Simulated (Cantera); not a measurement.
**Thermodynamics of silicon oxide and oxynitride deposition, feed Si2H6 + O2 + H2**

Feed: 1 mol Si2H6, a varied amount of O2, 1.1 mol H2, held at 0.220 bar.

Method: chemical equilibrium by Gibbs-energy minimisation in Cantera with the NASA 1993 tables (ideal gas, pure condensed phases). Candidate condensed phases: H2O, Si, SiO2; 18 gas species. The feed counts by its element totals alone. Each liquid is taken as pure. Mutual solubility and eutectic melting of coexisting phases are not modelled. The tables hold silica as quartz up to 1696 K and as liquid above; real silica turns to tridymite and cristobalite and melts near 1996 K. Rates play no part.

Stable condensed phases:

```
T in K \ n(O2) in mol
         0.07 0.12 0.21 0.37 0.65  1.1    2  3.4    6
   2025     A    A    A    A    A    B    B    B    B
   1950     A    A    A    A    A    B    B    B    B
   1875     A    A    A    A    A    B    B    B    B
   1800     A    A    A    A    C    C    B    B    B
   1725     A    A    C    C    C    C    B    B    B
   1650     C    C    C    C    C    C    B    B    B
   1575     C    C    C    C    C    C    B    B    B
   1500     C    C    C    C    C    C    B    B    B
   1425     C    C    C    C    C    C    B    B    B
   1350     C    C    C    C    C    C    B    B    B
   1275     C    C    C    C    C    C    B    B    B
   1200     C    C    C    C    C    C    B    B    B
```

A: Si; B: SiO2; C: Si + SiO2.
